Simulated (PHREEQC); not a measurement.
PHREEQC input (ion-association model, wateq4f.dat):

```
SOLUTION 1
  temp 25
  units mol/kgw
  pH 7 charge
  F 0.28
  Si 1.2e-06
  Cl 0.00011
END
```

Output:

```
Initial solution 1.

-----------------------------Solution composition------------------------------

	Elements           Molality       Moles

	Cl                1.100e-04   1.100e-04
	F                 2.800e-01   2.800e-01
	Si                1.200e-06   1.200e-06

----------------------------Description of solution----------------------------

                                       pH  =   1.899      Charge balance
                                       pe  =   4.000
                        Activity of water  =   0.996
                 Ionic strength (mol/kgw)  =   1.397e-02
                       Mass of water (kg)  =   1.000e+00
                 Total alkalinity (eq/kg)  =  -2.801e-01
                       Temperature (°C)  =  25.00
                  Electrical balance (eq)  =  -2.021e-15
 Percent error, 100*(Cat-|An|)/(Cat+|An|)  =  -0.00
                               Iterations  =  18
                                  Total H  = 1.112925e+02
                                  Total O  = 5.550622e+01

----------------------------Distribution of species----------------------------

                                               Log       Log       Log    mole V
   Species          Molality    Activity  Molality  Activity     Gamma  cm³/mol

   H+              1.397e-02   1.261e-02    -1.855    -1.899    -0.045      0.00
   OH-             8.938e-13   7.910e-13   -12.049   -12.102    -0.053     (0)
   H2O             5.551e+01   9.961e-01     1.744    -0.002     0.000     18.07
Cl            1.100e-04
   Cl-             1.100e-04   9.739e-05    -3.959    -4.011    -0.053     (0)
F             2.800e-01
   HF              1.474e-01   1.479e-01    -0.831    -0.830     0.001     (0)
   H2F2            5.684e-02   5.702e-02    -1.245    -1.244     0.001     (0)
   F-              8.841e-03   7.824e-03    -2.053    -2.107    -0.053     (0)
   HF2-            5.018e-03   4.441e-03    -2.299    -2.353    -0.053     (0)
   SiF6-2          1.200e-06   7.538e-07    -5.921    -6.123    -0.202     (0)
H(0)          2.243e-15
   H2              1.121e-15   1.125e-15   -14.950   -14.949     0.001     (0)
O(0)          0.000e+00
   O2              0.000e+00   0.000e+00   -62.487   -62.486     0.001     (0)
Si            1.200e-06
   SiF6-2          1.200e-06   7.538e-07    -5.921    -6.123    -0.202     (0)
   H4SiO4          8.434e-17   8.461e-17   -16.074   -16.073     0.001     (0)
   H3SiO4-         1.116e-24   9.897e-25   -23.952   -24.004    -0.052     (0)
   H2SiO4-2        8.452e-36   5.341e-36   -35.073   -35.272    -0.199     (0)

------------------------------Saturation indices-------------------------------

  Phase               SI** log IAP   log K(298 K,   1 atm)

  Chalcedony      -12.52    -16.07   -3.55  SiO2
  Cristobalite    -12.48    -16.07   -3.59  SiO2
  H2(g)           -11.80    -14.95   -3.15  H2
  H2O(g)           -1.51     -0.00    1.51  H2O
  O2(g)           -59.59    -62.49   -2.89  O2
  Quartz          -12.09    -16.07   -3.98  SiO2
  Silicagel       -13.05    -16.07   -3.02  SiO2
  SiO2(a)         -13.36    -16.07   -2.71  SiO2

**For a gas, SI = log10(fugacity). Fugacity = pressure * phi / 1 atm.
  For ideal gases, phi = 1.
```

No solid was allowed to form. wateq4f.dat counts part of the HF as a dimer, H2F2, which phreeqc.dat doesn't know; its constant is uncertain. SiF6-2 is the database's only silicon fluoride. Rows of some solids may be left out of the saturation table. The pe isn't typed and stays at its default of 4, so the indices of metals, sulfur and redox gases mean little.
